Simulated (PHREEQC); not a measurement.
Acid mine or pickling water

Model water analysis in mg/kgw, 25 °C, pH 3.48, pe 8.7:

| constituent | mg/kgw |
|---|---|
| Na | 13.5 |
| K | 14.3 |
| Ca | 80.5 |
| Mg | 4.37 |
| Cl | 49.3 |
| S(6) as SO4 | 219 |
| Ni | 0.499 |
| F | 4.52 |

Cl is adjusted to close the charge balance.
Valence states are taken as typed.

Equilibrium calculation in PHREEQC: ion-association model, wateq4f.dat.

Problem. Give the saturation index SI = log(IAP/K) of Fluorite (CaF2), Gypsum (CaSO4:2H2O), Morenosite (NiSO4:7H2O), Epsomite (MgSO4:7H2O), before anything precipitates. Which could form?

Solution. Fluorite +0.00; Gypsum -1.24; Morenosite -5.84; Epsomite -4.74. All of them are undersaturated. (pH 3.48.)
